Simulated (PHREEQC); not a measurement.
PHREEQC input (ion-association model, phreeqc.dat):

```
SOLUTION 1
  temp 25
  units mol/kgw
  pH 7 charge
  Si 0.0003
  F 0.0018
  Na 0.0006
END
```

Output (species under 1e-12 mol/kgw left out):

```
Initial solution 1.

-----------------------------Solution composition------------------------------

	Elements           Molality       Moles

	F                 1.800e-03   1.800e-03
	Na                6.000e-04   6.000e-04
	Si                3.000e-04   3.000e-04

----------------------------Description of solution----------------------------

                                       pH  =   3.350      Charge balance
                                       pe  =   4.000
    Specific Conductance (µS/cm,  25°C)  = 241
                        Density (g/cm³)  =   0.99710
                               Volume (L)  =   1.00299
                        Activity of water  =   1.000
                 Ionic strength (mol/kgw)  =   1.081e-03
                       Mass of water (kg)  =   1.000e+00
                 Total alkalinity (eq/kg)  =  -1.200e-03
                       Temperature (°C)  =  25.00
                  Electrical balance (eq)  =  -2.458e-14
 Percent error, 100*(Cat-|An|)/(Cat+|An|)  =  -0.00
                               Iterations  =  11
                                  Total H  = 1.110147e+02
                                  Total O  = 5.550734e+01

----------------------------Distribution of species----------------------------

                                               Log       Log       Log    mole V
   Species          Molality    Activity  Molality  Activity     Gamma  cm³/mol

   H+              4.632e-04   4.472e-04    -3.334    -3.350    -0.015      0.00
   OH-             2.349e-11   2.263e-11   -10.629   -10.645    -0.016     -4.11
   H2O             5.551e+01   9.999e-01     1.744    -0.000     0.000     18.07
F             1.800e-03
   F-              1.024e-03   9.865e-04    -2.990    -3.006    -0.016     -1.31
   HF              6.614e-04   6.616e-04    -3.180    -3.179     0.000     12.50
   SiF6-2          1.820e-05   1.572e-05    -4.740    -4.803    -0.064     42.58
   HF2-            2.598e-06   2.504e-06    -5.585    -5.601    -0.016     22.06
   NaF             3.280e-07   3.281e-07    -6.484    -6.484     0.000      7.26
Na            6.000e-04
   Na+             5.997e-04   5.780e-04    -3.222    -3.238    -0.016     -1.48
   NaF             3.280e-07   3.281e-07    -6.484    -6.484     0.000      7.26
Si            3.000e-04
   H4SiO4          2.818e-04   2.819e-04    -3.550    -3.550     0.000     52.08
   SiF6-2          1.820e-05   1.572e-05    -4.740    -4.803    -0.064     42.58
   H3SiO4-         9.645e-11   9.294e-11   -10.016   -10.032    -0.016     27.97

------------------------------Saturation indices-------------------------------

  Phase               SI** log IAP   log K(298 K,   1 atm)

  Chalcedony        0.00     -3.55   -3.55  SiO2
  H2(g)           -14.75    -17.85   -3.10  H2
  H2O(g)           -1.50     -0.00    1.50  H2O
  O2(g)           -53.79    -56.68   -2.89  O2
  Quartz            0.43     -3.55   -3.98  SiO2
  SiO2(a)          -0.84     -3.55   -2.71  SiO2

**For a gas, SI = log10(fugacity). Fugacity = pressure * phi / 1 atm.
  For ideal gases, phi = 1.
```

No solid was allowed to form. Saturation is exceeded, for instance for Quartz (slow to form); the values hold only as long as no solid forms. Species that the database lacks are ignored. SiF6-2 is the database's only silicon fluoride. Rows of some solids may be left out of the saturation table. The pe isn't typed and stays at its default of 4, so the indices of metals, sulfur and redox gases mean little.
